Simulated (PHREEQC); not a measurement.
Dissolve 0.24 mol/kgw AgNO3 and 0.00035 mol/kgw Zn(NO3)2 at 20 °C. Closed to the air; pH follows from the charge balance.

All values are PHREEQC results (ion-association model, wateq4f.dat), not measurements.

**Question.** Give the saturation index SI = log(IAP/K) of Zn(OH)2-a (Zn(OH)2), Zn(OH)2-e (Zn(OH)2), Ag2O (Ag2O), Zincite(c) (ZnO), before anything precipitates. Which could form?

**Answer.** Zn(OH)2-a -3.77; Zn(OH)2-e -2.82; Ag2O -1.61; Zincite(c) -2.73. All of them are undersaturated. (pH 6.32.)
